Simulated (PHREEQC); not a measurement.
Consider water at 60 °C with 0.014 mol HF, 0.00015 mol KF, 3.7e-06 mol H4SiO4 and 0.00015 mol H3PO4 per kg of water. Closed to the air; pH follows from the charge balance.

Computed with PHREEQC (ion-association model, phreeqc.dat).

Task: Give the saturation index SI = log(IAP/K) of Quartz (SiO2), SiO2(a) (SiO2), Chalcedony (SiO2), before anything precipitates. Which could form?

Result: Quartz -3.95; SiO2(a) -5.02; Chalcedony -4.28. All of them are undersaturated. (pH 2.69.)

At this temperature some constants are extrapolated from 25 °C, and those without enthalpy data are left unchanged. SiF6-2 is the database's only silicon fluoride.

A positive SI says that a solid can form, not how fast.
